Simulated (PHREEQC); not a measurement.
PHREEQC input (ion-association model, wateq4f.dat):

```
SOLUTION 1
  temp 20
  units mmol/kgw
  pH 7 charge
  N(5) 18.8
  Ni 9.4
  C(4) 1.2
  S(6) 11
END
```

Output (species under 1e-10 mol/kgw left out):

```
Initial solution 1.

-----------------------------Solution composition------------------------------

	Elements           Molality       Moles

	C(4)              1.200e-03   1.200e-03
	N(5)              1.880e-02   1.880e-02
	Ni                9.400e-03   9.400e-03
	S(6)              1.100e-02   1.100e-02

----------------------------Description of solution----------------------------

                                       pH  =   1.813      Charge balance
                                       pe  =   4.000
                        Activity of water  =   0.999
                 Ionic strength (mol/kgw)  =   4.640e-02
                       Mass of water (kg)  =   1.000e+00
                 Total alkalinity (eq/kg)  =  -2.200e-02
                       Total CO2 (mol/kg)  =   1.200e-03
                       Temperature (°C)  =  20.00
                  Electrical balance (eq)  =   6.939e-18
 Percent error, 100*(Cat-|An|)/(Cat+|An|)  =   0.00
                               Iterations  =  12
                                  Total H  = 1.110344e+02
                                  Total O  = 5.560902e+01

----------------------------Distribution of species----------------------------

                                               Log       Log       Log    mole V
   Species          Molality    Activity  Molality  Activity     Gamma  cm³/mol

   H+              1.794e-02   1.539e-02    -1.746    -1.813    -0.067      0.00
   H2O             5.551e+01   9.990e-01     1.744    -0.000     0.000     18.05
C(4)          1.200e-03
   CO2             1.200e-03   1.213e-03    -2.921    -2.916     0.005     (0)
   HCO3-           3.920e-08   3.269e-08    -7.407    -7.486    -0.079     (0)
   NiHCO3+         1.972e-08   1.630e-08    -7.705    -7.788    -0.083     (0)
N(5)          1.880e-02
   NO3-            1.880e-02   1.528e-02    -1.726    -1.816    -0.090     (0)
Ni            9.400e-03
   Ni+2            7.732e-03   3.613e-03    -2.112    -2.442    -0.330     (0)
   NiSO4           1.667e-03   1.685e-03    -2.778    -2.773     0.005     (0)
   Ni(SO4)2-2      5.055e-07   2.362e-07    -6.296    -6.627    -0.330     (0)
   NiHCO3+         1.972e-08   1.630e-08    -7.705    -7.788    -0.083     (0)
S(6)          1.100e-02
   SO4-2           5.268e-03   2.499e-03    -2.278    -2.602    -0.324     (0)
   HSO4-           4.063e-03   3.359e-03    -2.391    -2.474    -0.083     (0)
   NiSO4           1.667e-03   1.685e-03    -2.778    -2.773     0.005     (0)
   Ni(SO4)2-2      5.055e-07   2.362e-07    -6.296    -6.627    -0.330     (0)

------------------------------Saturation indices-------------------------------

  Phase               SI** log IAP   log K(293 K,   1 atm)

  Bunsenite       -11.57      1.18   12.75  NiO
  CO2(g)           -1.51     -2.92   -1.41  CO2
  H2(g)           -11.63    -14.75   -3.13  H2
  H2O(g)           -1.64     -0.00    1.64  H2O
  Morenosite       -2.65     -5.05   -2.40  NiSO4:7H2O
  Ni(OH)2          -9.24      1.18   10.42  Ni(OH)2
  Ni4(OH)6SO4     -33.50     -1.50   32.00  Ni4(OH)6SO4
  O2(g)           -61.66    -64.51   -2.85  O2
  Retgersite       -2.99     -5.05   -2.05  NiSO4:6H2O

**For a gas, SI = log10(fugacity). Fugacity = pressure * phi / 1 atm.
  For ideal gases, phi = 1.
```

Precipitation was switched off in this run. Rows of some solids may be left out of the saturation table. The pe isn't typed and stays at its default of 4, so the indices of metals, sulfur and redox gases mean little.
